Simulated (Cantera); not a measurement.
A perfectly stirred reactor is fed with C2H6 : O2 : N2 = 1 : 2.69 : 12.4 (molar parts), equivalence ratio 1.3, at 1.01 bar; it is adiabatic with a 723 K inlet, and is followed from long to short residence time, starting on the burning branch (τ in s: 0.047, 0.022, 0.01, 0.0049, 0.0023, 0.0011, 0.0005, 0.00023, 0.00011, 5.2e-05, 2.4e-05, 1.1e-05).

Detailed kinetics in Cantera: GRI-Mech 3.0 (53 species, 325 reactions).

Predict: blow-out, bracketed by the residence times tried; x(C2H6) at τ = 47.0 ms; x(O2) at τ = 47.0 ms; x(N2O) at τ = 47.0 ms; x(H2) at τ = 47.0 ms; x(H) at τ = 47.0 ms; x(C2H6) at τ = 0.500 ms; x(O2) at τ = 0.500 ms; x(N2O) at τ = 0.500 ms; x(H2) at τ = 0.500 ms; x(H) at τ = 0.500 ms.


| Property | Value |
|---|---|
| blow-out, bracketed by the residence times tried | burning at 0.110 ms, out at 52.0 µs |
| x(C2H6) at τ = 47.0 ms | 5.60e-7 |
| x(O2) at τ = 47.0 ms | 0.000291 |
| x(N2O) at τ = 47.0 ms | 2.40e-8 |
| x(H2) at τ = 47.0 ms | 0.0310 |
| x(H) at τ = 47.0 ms | 0.00292 |
| x(C2H6) at τ = 0.500 ms | 3.21e-5 |
| x(O2) at τ = 0.500 ms | 0.00366 |
| x(N2O) at τ = 0.500 ms | 6.78e-8 |
| x(H2) at τ = 0.500 ms | 0.0321 |
| x(H) at τ = 0.500 ms | 0.00869 |
